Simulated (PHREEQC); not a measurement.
Part of a PHREEQC output (ion-association model, wateq4f.dat) (species under 1e-09 mol/kgw left out):

```
Initial solution 1.

-----------------------------Solution composition------------------------------

	Elements           Molality       Moles

	F                 6.400e-03   6.400e-03
	K                 6.400e-03   6.400e-03
	S(6)              5.200e-02   5.200e-02

----------------------------Description of solution----------------------------

                                       pH  =   1.295      Charge balance
                                       pe  =   4.000
                        Activity of water  =   0.998
                 Ionic strength (mol/kgw)  =   8.182e-02
                       Mass of water (kg)  =   1.000e+00
                 Total alkalinity (eq/kg)  =  -1.040e-01
                       Temperature (°C)  =  25.00
                  Electrical balance (eq)  =   1.041e-17
 Percent error, 100*(Cat-|An|)/(Cat+|An|)  =   0.00
                               Iterations  =  10
                                  Total H  = 1.111164e+02
                                  Total O  = 5.571422e+01

----------------------------Distribution of species----------------------------

                                               Log       Log       Log    mole V
   Species          Molality    Activity  Molality  Activity     Gamma  cm³/mol

   H+              6.081e-02   5.069e-02    -1.216    -1.295    -0.079      0.00
   H2O             5.551e+01   9.979e-01     1.744    -0.001     0.000     18.07
F             6.400e-03
   HF              6.093e-03   6.209e-03    -2.215    -2.207     0.008     (0)
   F-              1.051e-04   8.166e-05    -3.978    -4.088    -0.110     (0)
   H2F2            9.858e-05   1.005e-04    -4.006    -3.998     0.008     (0)
   HF2-            2.505e-06   1.945e-06    -5.601    -5.711    -0.110     (0)
K             6.400e-03
   K+              6.151e-03   4.791e-03    -2.211    -2.320    -0.109     (0)
   KSO4-           2.487e-04   1.990e-04    -3.604    -3.701    -0.097     (0)
S(6)          5.200e-02
   HSO4-           3.689e-02   2.913e-02    -1.433    -1.536    -0.103     (0)
   SO4-2           1.486e-02   5.911e-03    -1.828    -2.228    -0.400     (0)
   KSO4-           2.487e-04   1.990e-04    -3.604    -3.701    -0.097     (0)

------------------------------Saturation indices-------------------------------

  Phase               SI** log IAP   log K(298 K,   1 atm)

  H2(g)           -10.59    -13.74   -3.15  H2
  H2O(g)           -1.51     -0.00    1.51  H2O
  O2(g)           -62.01    -64.90   -2.89  O2

**For a gas, SI = log10(fugacity). Fugacity = pressure * phi / 1 atm.
  For ideal gases, phi = 1.
```

**Question.** What share of the K does its main species hold, and what mean charge does dissolved K carry?

**Answer.** K+ holds 96 % of the K; over all its species the charge per K is 0.92.

Precipitation was switched off in this run. Complexes and solids missing from the database can't appear. Rows of some solids may be left out of the saturation table. The pe isn't typed and stays at its default of 4, so the indices of metals, sulfur and redox gases mean little.
